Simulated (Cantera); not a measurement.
Cantera run:

```python
import numpy as np
import cantera as ct

gas_names = """
    O2 N2
""".split()
cond_names = """
    V(cr) VN(s) VO(s) V2O3(s) V2O4(II) V2O5(L)
""".split()


def load(file, names, dense=False):
    # The tables refer to 1 bar. Condensed volumes are neglected.
    table = {s.name: s for s in ct.Species.list_from_file(file)}
    out = []
    for n in names:
        d = dict(table[n].input_data)
        d["thermo"] = dict(d["thermo"], **{"reference-pressure": 1e5})
        if dense:
            d["equation-of-state"] = {"model": "constant-volume", "density": "1e6 g/cm^3"}
        out.append(ct.Species.from_dict(d))
    return out


species = {s.name: s for s in load("nasa_gas.yaml", gas_names) + load("nasa_condensed.yaml", cond_names)}
T = 1200
g = {n: (s.thermo.h(T) - T * s.thermo.s(T)) / (ct.gas_constant * T * np.log(10)) for n, s in species.items()}
valid = cond_names  # the entries whose range holds T


def stable(la, lb):
    # potentials (over RT ln 10) of the two non-metals from log10 p(O2) and log10 p(N2) in bar
    mu = {}
    mu["O"] = (g["O2"] + la) / 2
    mu["N"] = (g["N2"] + lb) / 2
    cost = {}
    for n in valid:
        c = species[n].composition
        cost[n] = (g[n] - sum(c.get(e, 0) * m for e, m in mu.items())) / c["V"]
    return min(cost, key=cost.get)


results = []
for lb in [1, -1.4, -3.8, -6.1, -8.5, -10.9, -13.2, -15.6, -18]:
    row = [stable(la, lb) for la in [-23, -21.5, -19.9, -18.4, -16.9, -15.3, -13.8, -12.3, -10.7, -9.2, -7.7, -6.1, -4.6, -3.1, -1.5, 0]]
    results.append(row)
    print(f"{lb:6.1f}  " + " ".join(f"{valid.index(n):x}" for n in row))
print("key: " + ", ".join(f"{i:x} {n}" for i, n in enumerate(valid)))
```

Result:

```
   1.0  1 1 1 3 3 3 3 3 3 4 4 4 4 4 5 5
  -1.4  1 1 3 3 3 3 3 3 3 4 4 4 4 4 5 5
  -3.8  1 3 3 3 3 3 3 3 3 4 4 4 4 4 5 5
  -6.1  2 3 3 3 3 3 3 3 3 4 4 4 4 4 5 5
  -8.5  2 3 3 3 3 3 3 3 3 4 4 4 4 4 5 5
 -10.9  2 3 3 3 3 3 3 3 3 4 4 4 4 4 5 5
 -13.2  2 3 3 3 3 3 3 3 3 4 4 4 4 4 5 5
 -15.6  2 3 3 3 3 3 3 3 3 4 4 4 4 4 5 5
 -18.0  2 3 3 3 3 3 3 3 3 4 4 4 4 4 5 5
key: 0 V(cr), 1 VN(s), 2 VO(s), 3 V2O3(s), 4 V2O4(II), 5 V2O5(L)
```

Standard-state values (1 bar) from the NASA 1993 polynomials, evaluated with Cantera. VN, VO: taken at fixed stoichiometry. Not in the tables: V3O5 to V6O13, V2N.
